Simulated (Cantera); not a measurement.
Cantera with NASA thermochemical tables; ideal gases at 1 bar, condensed phases pure. Values are per mole of reaction as written; species without (g) are pure solids or liquids, kept so even where they would boil at 1 bar.

2 NO(g) + 3 CaF2 → 2 NF3(g) + O2(g) + 3 Ca(g)

```csv
T (K),ΔH° (kJ),ΔS° (J/K),ΔG° (kJ),log10 K
1023,3717.3,483.9,3222.3,-164.53
1073,3713.1,479.9,3198.2,-155.69
1123,…,…,…,…
1173,…,…,…,…
1223,3699.1,467.7,3127.1,-133.56
1273,…,…,…,…
1323,3688.6,459.4,3080.8,-121.63
1373,3683.0,455.3,3057.9,-116.33
1423,3677.2,451.1,3035.2,-111.41
1473,3654.2,435.1,3013.3,-106.85
1523,…,…,…,…
```

Q: Some entries are withheld; supply them.

A: 
- 1123, ΔH° (kJ): 3708.6
- 1123, ΔS° (J/K): 475.8
- 1123, ΔG° (kJ): 3174.3
- 1123, log10 K: -147.64
- 1173, ΔH° (kJ): 3704.0
- 1173, ΔS° (J/K): 471.7
- 1173, ΔG° (kJ): 3150.6
- 1173, log10 K: -140.30
- 1273, ΔH° (kJ): 3693.9
- 1273, ΔS° (J/K): 463.6
- 1273, ΔG° (kJ): 3103.8
- 1273, log10 K: -127.36
- 1523, ΔH° (kJ): 3645.4
- 1523, ΔS° (J/K): 429.2
- 1523, ΔG° (kJ): 2991.7
- 1523, log10 K: -102.61
